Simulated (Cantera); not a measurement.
Cantera with NASA thermochemical tables; ideal gases at 1 bar, condensed phases pure. Values are per mole of reaction as written; species without (g) are pure solids or liquids, kept so even where they would boil at 1 bar. VN, VO: taken at fixed stoichiometry.

4 NO2(g) + 2 V ⇌ V2O4 + 4 NO(g), with ΔH° = -1198.8 kJ and ΔS° = -71.8 J/K at 300 K.

How far is the shortcut ΔG° ≈ ΔH°(300 K) − T·ΔS°(300 K) from the full temperature-dependent value at 1448, 1473, 1498, 1523, 1548 K?


```csv
T (K),shortcut (kJ),full (kJ),difference (kJ),difference in log10 K
1448,-1094.8,-1162.8,67.9,-2.45
1473,-1093.0,-1162.9,69.8,-2.48
1498,-1091.2,-1163.0,71.7,-2.50
1523,-1089.5,-1163.1,73.6,-2.53
1548,-1087.7,-1163.2,75.6,-2.55
```
The shortcut ignores the heat-capacity change of the reaction.
